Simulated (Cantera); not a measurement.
Standard-state values (1 bar) from the NASA 1993 polynomials, evaluated with Cantera. Values are per mole of reaction as written; species without (g) are pure solids or liquids, kept so even where they would boil at 1 bar. VN, VO: taken at fixed stoichiometry.

2 V₂O₅ → 4 VO₂(g) + O₂(g)

```json
[
 {"T (K)": "300", "ΔH° (kJ)": "___", "ΔS° (J/K)": "___", "ΔG° (kJ)": "___", "log10 K": "___", "condensed phases": "V₂O₅(s)"},
 {"T (K)": "1248", "ΔH° (kJ)": "___", "ΔS° (J/K)": "___", "ΔG° (kJ)": "___", "log10 K": "___", "condensed phases": "V₂O₅(l)"},
 {"T (K)": "1298", "ΔH° (kJ)": "1938.2", "ΔS° (J/K)": "726.6", "ΔG° (kJ)": "995.1", "log10 K": "-40.04", "condensed phases": "V₂O₅(l)"},
 {"T (K)": "1348", "ΔH° (kJ)": "1932.3", "ΔS° (J/K)": "722.1", "ΔG° (kJ)": "958.8", "log10 K": "-37.15", "condensed phases": "V₂O₅(l)"},
 {"T (K)": "1398", "ΔH° (kJ)": "___", "ΔS° (J/K)": "___", "ΔG° (kJ)": "___", "log10 K": "___", "condensed phases": "V₂O₅(l)"},
 {"T (K)": "1448", "ΔH° (kJ)": "___", "ΔS° (J/K)": "___", "ΔG° (kJ)": "___", "log10 K": "___", "condensed phases": "V₂O₅(l)"},
 {"T (K)": "1498", "ΔH° (kJ)": "1914.6", "ΔS° (J/K)": "709.7", "ΔG° (kJ)": "851.5", "log10 K": "-29.69", "condensed phases": "V₂O₅(l)"},
 {"T (K)": "1548", "ΔH° (kJ)": "1908.8", "ΔS° (J/K)": "705.9", "ΔG° (kJ)": "816.1", "log10 K": "-27.54", "condensed phases": "V₂O₅(l)"},
 {"T (K)": "1598", "ΔH° (kJ)": "1902.9", "ΔS° (J/K)": "702.2", "ΔG° (kJ)": "780.9", "log10 K": "-25.52", "condensed phases": "V₂O₅(l)"}
]
```

Question: What belongs in the gaps?

Answer: 
- 300, ΔH° (kJ): 2170.6
- 300, ΔS° (J/K): 1004.7
- 300, ΔG° (kJ): 1869.2
- 300, log10 K: -325.44
- 1248, ΔH° (kJ): 1944.2
- 1248, ΔS° (J/K): 731.3
- 1248, ΔG° (kJ): 1031.5
- 1248, log10 K: -43.17
- 1398, ΔH° (kJ): 1926.4
- 1398, ΔS° (J/K): 717.8
- 1398, ΔG° (kJ): 922.8
- 1398, log10 K: -34.48
- 1448, ΔH° (kJ): 1920.5
- 1448, ΔS° (J/K): 713.7
- 1448, ΔG° (kJ): 887.1
- 1448, log10 K: -32.00
